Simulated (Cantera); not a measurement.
A freely propagating, adiabatic, planar premixed flame of C2H6 : O2 : N2 = 1 : 4.67 : 17.5 (molar parts), equivalence ratio 0.75, unburnt at 600 K and 0.908 atm; mixture-averaged transport, grid criteria slope 0.08 and curve 0.16, no radiation.

Computed with Cantera and GRI-Mech 3.0 (53 species, 325 reactions). Burning velocities carry a grid error of a few per cent, more on coarse grids.

x: mole fraction of selected species; z is measured from the peak of heat release.

```json
[
 {"z (mm)": "-1.08", "T (K)": "600", "u (m/s)": "1.12", "x C2H6": "0.0431", "x O2": "0.201", "x HCO": "<1e-8", "x CH3": "<1e-8", "x CH2CO": "1.28e-8", "x H2O": "6.63e-5"},
 {"z (mm)": "-0.721", "T (K)": "603", "u (m/s)": "1.13", "x C2H6": "0.0431", "x O2": "0.201", "x HCO": "<1e-8", "x CH3": "<1e-8", "x CH2CO": "2.12e-7", "x H2O": "0.000516"},
 {"z (mm)": "-0.541", "T (K)": "610", "u (m/s)": "1.14", "x C2H6": "0.0429", "x O2": "0.200", "x HCO": "<1e-8", "x CH3": "1.81e-8", "x CH2CO": "1.25e-6", "x H2O": "0.00180"},
 {"z (mm)": "-0.360", "T (K)": "653", "u (m/s)": "1.23", "x C2H6": "0.0419", "x O2": "0.196", "x HCO": "<1e-8", "x CH3": "4.20e-7", "x CH2CO": "1.15e-5", "x H2O": "0.00769"},
 {"z (mm)": "-0.180", "T (K)": "938", "u (m/s)": "1.79", "x C2H6": "0.0315", "x O2": "0.169", "x HCO": "3.69e-7", "x CH3": "0.000152", "x CH2CO": "0.000181", "x H2O": "0.0371"},
 {"z (mm)": "-0.0901", "T (K)": "1285", "u (m/s)": "2.50", "x C2H6": "0.0148", "x O2": "0.135", "x HCO": "1.15e-5", "x CH3": "0.00139", "x CH2CO": "0.000574", "x H2O": "0.0678"},
 {"z (mm)": "0", "T (K)": "1634", "u (m/s)": "3.22", "x C2H6": "0.00127", "x O2": "0.0956", "x HCO": "5.89e-5", "x CH3": "0.00132", "x CH2CO": "0.000751", "x H2O": "0.0974"},
 {"z (mm)": "0.0901", "T (K)": "1773", "u (m/s)": "3.49", "x C2H6": "6.02e-6", "x O2": "0.0730", "x HCO": "1.35e-5", "x CH3": "7.65e-5", "x CH2CO": "0.000172", "x H2O": "0.109"},
 {"z (mm)": "0.180", "T (K)": "1819", "u (m/s)": "3.57", "x C2H6": "<1e-8", "x O2": "0.0644", "x HCO": "7.02e-7", "x CH3": "3.10e-6", "x CH2CO": "1.23e-5", "x H2O": "0.112"},
 {"z (mm)": "0.360", "T (K)": "1880", "u (m/s)": "3.67", "x C2H6": "<1e-8", "x O2": "0.0584", "x HCO": "___", "x CH3": "___", "x CH2CO": "___", "x H2O": "0.112"},
 {"z (mm)": "0.721", "T (K)": "1958", "u (m/s)": "3.80", "x C2H6": "<1e-8", "x O2": "0.0547", "x HCO": "___", "x CH3": "<1e-8", "x CH2CO": "<1e-8", "x H2O": "0.114"},
 {"z (mm)": "1.44", "T (K)": "2039", "u (m/s)": "3.94", "x C2H6": "<1e-8", "x O2": "0.0523", "x HCO": "<1e-8", "x CH3": "<1e-8", "x CH2CO": "<1e-8", "x H2O": "0.118"},
 {"z (mm)": "2.88", "T (K)": "2108", "u (m/s)": "4.05", "x C2H6": "<1e-8", "x O2": "0.0505", "x HCO": "<1e-8", "x CH3": "<1e-8", "x CH2CO": "<1e-8", "x H2O": "0.121"}
]
```

Q: Some entries are withheld; supply them.

A: 
- 0.360, x HCO: 2.84e-8
- 0.360, x CH3: 1.17e-8
- 0.360, x CH2CO: 5.47e-8
- 0.721, x HCO: 1.20e-8
